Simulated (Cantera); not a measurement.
# Reactions in the system Cr-H-N-O

Standard-state values (1 bar) from the NASA 1993 polynomials, evaluated with Cantera. Values are per mole of reaction as written; species without (g) are pure solids or liquids, kept so even where they would boil at 1 bar.

CrO3(g) + Cr2N + 2 NH3(g) → 3 CrN + 3 H2O(g)

| T (K) | ΔH° (kJ) | ΔS° (J/K) | ΔG° (kJ) | log10 K |
|---|---|---|---|---|
| 800 | -554.9 | -10.6 | -546.4 | 35.68 |
| 850 | -554.6 | -10.2 | -545.9 | 33.55 |
| 900 | -554.3 | -9.9 | -545.4 | 31.65 |
| 950 | -554.1 | -9.7 | -544.9 | 29.96 |
| 1000 | -554.1 | -9.6 | -544.5 | 28.44 |
| 1050 | -554.0 | -9.6 | -544.0 | 27.06 |
| 1100 | -554.0 | -9.6 | -543.5 | 25.81 |
| 1150 | -554.1 | -9.6 | -543.0 | 24.66 |
| 1200 | -554.2 | -9.7 | -542.5 | 23.62 |
| 1250 | -554.3 | -9.8 | -542.0 | 22.65 |
